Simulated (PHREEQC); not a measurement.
PHREEQC input (ion-association model, phreeqc.dat):

```
SOLUTION 1
  temp 20
  units mmol/kgw
  pH 7 charge
  F 50
  N(-3) 31
END
```

Output (species under 1e-12 mol/kgw left out):

```
Initial solution 1.

-----------------------------Solution composition------------------------------

	Elements           Molality       Moles

	F                 5.000e-02   5.000e-02
	N(-3)             3.100e-02   3.100e-02

----------------------------Description of solution----------------------------

                                       pH  =   3.312      Charge balance
                                       pe  =   4.000
    Specific Conductance (µS/cm,  20°C)  = 3274
                        Density (g/cm³)  =   0.99897
                               Volume (L)  =   1.00256
                        Activity of water  =   0.999
                 Ionic strength (mol/kgw)  =   3.156e-02
                       Mass of water (kg)  =   1.000e+00
                 Total alkalinity (eq/kg)  =  -1.900e-02
                       Temperature (°C)  =  20.00
                  Electrical balance (eq)  =  -4.652e-12
 Percent error, 100*(Cat-|An|)/(Cat+|An|)  =  -0.00
                               Iterations  =   7
                                  Total H  = 1.111554e+02
                                  Total O  = 5.550622e+01

----------------------------Distribution of species----------------------------

                                               Log       Log       Log    mole V
   Species          Molality    Activity  Molality  Activity     Gamma  cm³/mol

   H+              5.582e-04   4.873e-04    -3.253    -3.312    -0.059      0.00
   OH-             1.666e-11   1.403e-11   -10.778   -10.853    -0.075     -4.16
   H2O             5.551e+01   9.986e-01     1.744    -0.001     0.000     18.05
F             5.000e-02
   F-              2.974e-02   2.504e-02    -1.527    -1.601    -0.075     -1.25
   HF              1.662e-02   1.674e-02    -1.779    -1.776     0.003     12.26
   HF2-            1.819e-03   1.543e-03    -2.740    -2.812    -0.072     21.94
N(-3)         3.100e-02
   NH4+            3.100e-02   2.588e-02    -1.509    -1.587    -0.078     17.91
   NH3             2.097e-08   2.112e-08    -7.678    -7.675     0.003     24.19

------------------------------Saturation indices-------------------------------

  Phase               SI** log IAP   log K(293 K,   1 atm)

  H2(g)           -14.66    -17.75   -3.09  H2
  H2O(g)           -1.63     -0.00    1.63  H2O
  NH3(g)           -9.58     -7.68    1.90  NH3
  O2(g)           -55.66    -58.52   -2.85  O2

**For a gas, SI = log10(fugacity). Fugacity = pressure * phi / 1 atm.
  For ideal gases, phi = 1.
```

No solid was allowed to form. Rows of some solids may be left out of the saturation table. The pe isn't typed and stays at its default of 4, so the indices of metals, sulfur and redox gases mean little. The printed conductance leaves out ions that have no diffusion coefficient in the database.
